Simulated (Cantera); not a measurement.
A perfectly stirred reactor is fed with 2.34 % C2H6, 20.5 % O2, 77.1 % N2, at 750 Torr; it is adiabatic with a 375 K inlet, and is followed from long to short residence time, starting on the burning branch (τ in s: 0.024, 0.013, 0.0075, 0.0042, 0.0024, 0.0013, 0.00076, 0.00043, 0.00024, 0.00014, 7.7e-05).

Model: GRI-Mech 3.0 (53 species, 325 reactions), integrated in Cantera.

Predict: blow-out, bracketed by the residence times tried; x(C2H6) at τ = 24.0 ms; x(O2) at τ = 24.0 ms; x(C2H2) at τ = 24.0 ms; x(N2O) at τ = 24.0 ms; x(C2H6) at τ = 1.30 ms; x(O2) at τ = 1.30 ms.


```json
{
  "blow_out_bracketed_by_the_residence_times_tried": "burning at 7.50 ms, out at 4.20 ms",
  "x(C2H6) at τ = 24.0 ms": "2.11e-5",
  "x(O2) at τ = 24.0 ms": "0.123",
  "x(C2H2) at τ = 24.0 ms": "1.38e-6",
  "x(N2O) at τ = 24.0 ms": "8.11e-7",
  "x(C2H6) at τ = 1.30 ms": "0.0234",
  "x(O2) at τ = 1.30 ms": "0.205"
}
```
